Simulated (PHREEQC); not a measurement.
Make-up at 25 °C: 0.0019 mol BaCl2, 3.2e-06 mol Na2CO3 and 3.4e-05 mol MgSO4 per kg of water. Closed to the air; pH follows from the charge balance.

Model: Pitzer model, pitzer.dat, run in PHREEQC.

Problem. The ionic strength comes out as 0.00584 mol/kgw. What activity coefficients do Mg+2, OH-, SO4-2, Cl-, HCO3- get?

Solution. Mg+2 0.72, OH- 0.92, SO4-2 0.70, Cl- 0.92, HCO3- 0.92. Single-ion values are on the MacInnes scale.

No solid was allowed to form. Examples of supersaturated solids here: Barite. Others may be too. Complexes and solids missing from the database can't appear.
